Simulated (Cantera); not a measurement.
Mixture: C2H4 : O2 : N2 = 1 : 4.29 : 11.1 (molar parts), equivalence ratio 0.70, at 41000 Pa, adiabatic and at constant volume. Ignition delay is the time to a rise of 400 K.

Cantera simulation using GRI-Mech 3.0 (53 species, 325 reactions); the numbers are that mechanism's predictions, not measurements. GRI-Mech 3.0 was tuned for natural gas; its chemistry of ethylene as a main component is partial and can be far from experiment.

At T0 = 1200 K, what is the delay, and which 7 reactions control it most (d ln τ / d ln k, from doubling and halving each rate constant)?

The delay is 0.407 ms.
```csv
reaction,d ln τ / d ln k,faster rate
C2H3 + O2 <=> CH2CHO + O,-1.14,shortens it
C2H4 + O <=> CH2CHO + H,-1.10,shortens it
C2H4 + O <=> CH3 + HCO,1.05,lengthens it
C2H3 + O2 <=> CH2O + HCO,1.01,lengthens it
H + O2 <=> O + OH,-0.86,shortens it
C2H4 + H (+M) <=> C2H5 (+M),0.27,lengthens it
C2H4 + OH <=> C2H3 + H2O,-0.20,shortens it
```
